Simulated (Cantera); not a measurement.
An adiabatic, constant-pressure homogeneous reactor starts with C₂H₄ : O₂ : N₂ = 1 : 6 : 22.6 (molar parts), equivalence ratio 0.50, at 1548 K and 0.306 atm. Integrator tolerance rtol = 1e-08.

Cantera simulation using GRI-Mech 3.0 (53 species, 325 reactions); the numbers are that mechanism's predictions, not measurements. GRI-Mech 3.0 was tuned for natural gas; its chemistry of ethylene as a main component is partial and can be far from experiment.

| quantity | before | after |
|---|---|---|
| time of steepest temperature rise | 0.107 ms | 70.0 µs |
| temperature at 7.00 s | 2472 K | 2533 K |
| equilibrium temperature | 2472 K | 2533 K |
| x(C₂H₄) at 7.00 s | <1e-12 (gas-phase equilibrium <1e-12) | <1e-12 (gas-phase equilibrium <1e-12) |
| x(O₂) at 7.00 s | 0.0932 (gas-phase equilibrium 0.0932) | 0.0924 (gas-phase equilibrium 0.0924) |
| x(CO) at 7.00 s | 0.0105 (gas-phase equilibrium 0.0105) | 0.0137 (gas-phase equilibrium 0.0137) |
| x(CH₂CO) at 7.00 s | <1e-12 (gas-phase equilibrium <1e-12) | <1e-12 (gas-phase equilibrium <1e-12) |
| x(N₂O) at 7.00 s | 4.28e-7 (gas-phase equilibrium 4.28e-7) | 4.72e-7 (gas-phase equilibrium 4.72e-7) |

Name the change that produced these shifts.
(A) initial temperature 1548 to 1675 K
(B) initial temperature 1548 to 1473 K
(C) pressure from 0.306 atm to 4.93 atm
(D) initial temperature 1548 to 1525 K

A, initial temperature 1548 to 1675 K
